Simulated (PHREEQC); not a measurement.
Solution (25 °C and 300 atm): 0.29 mol KH2PO4, 0.042 mol Na2CO3 and 0.00017 mol NaCl per kg of water. Closed to the air; pH follows from the charge balance.

The numbers come from PHREEQC with the ion-association model, phreeqc.dat.

```
quantity                   before     after
------------------------  -------  --------
pH                           6.00      5.88
ionic strength (mol/kgw)    0.424     0.428
H2PO4- (mol/kgw)            0.227     0.224
HPO4-2 (mol/kgw)           0.0568    0.0599
NaHPO4- (mol/kgw)         0.00114  0.000905
H3PO4 (mol/kgw)           1.84e-5   4.00e-5
SI of Halite (NaCl)         -6.78     -6.84
```

Problem. Which change was made?
A) KH2PO4 from 0.29 to 0.58 mol/kgw
B) diluted 100-fold with water
C) temperature from 25 to 80 °C
D) Na2CO3 left out
E) KH2PO4 replaced by NaH2PO4 at the same molality

Solution. C, temperature from 25 to 80 °C

No solid was allowed to form. Under pressure, the constants of complexes without a molar volume in the database are unreliable. At this temperature some constants are extrapolated from 25 °C, and those without enthalpy data are left unchanged.
